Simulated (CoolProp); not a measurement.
A single-stage vapour-compression cycle with the fluid: evaporating at 277.15 K (dew point), condensing at 336.15 K (bubble point), superheat 8 K, subcooling 2 K, compressor efficiency 0.85, no pressure losses. The same conditions are run with several fluids, on thermodynamics alone (safety and materials aside).

Values from CoolProp's reference Helmholtz-energy equation of state of each fluid (1-butene: Lemmon 2005; R113: Marx 1992; cis-2-butene: Lemmon 2005; R22: Kamei 1995; R1132(E): Akasaka 2024; R1234ze(E): Thol 2016).

```tsv
fluid	cooling COP	pressure ratio	discharge temperature (K)	refrigerating effect (kJ/kg)	volumetric capacity (kJ/m³)
1-butene	3.08	5.49	349.4	___	963
R113	3.19	9.03	340.5	110	160
cis-2-butene	3.19	6.09	355.1	___	742
R22	2.82	4.57	375.7	134	___
R1132(E)	___	4.32	___	140	4040
R1234ze(E)	___	___	345.6	___	1400
```

**Question.** Complete the blanks.

**Answer.** 
- 1-butene, refrigerating effect (kJ/kg): 260
- cis-2-butene, refrigerating effect (kJ/kg): 295
- R22, volumetric capacity (kJ/m³): 3080
- R1132(E), cooling COP: 2.43
- R1132(E), discharge temperature (K): 371.1
- R1234ze(E), cooling COP: 2.77
- R1234ze(E), pressure ratio: 5.48
- R1234ze(E), refrigerating effect (kJ/kg): 108
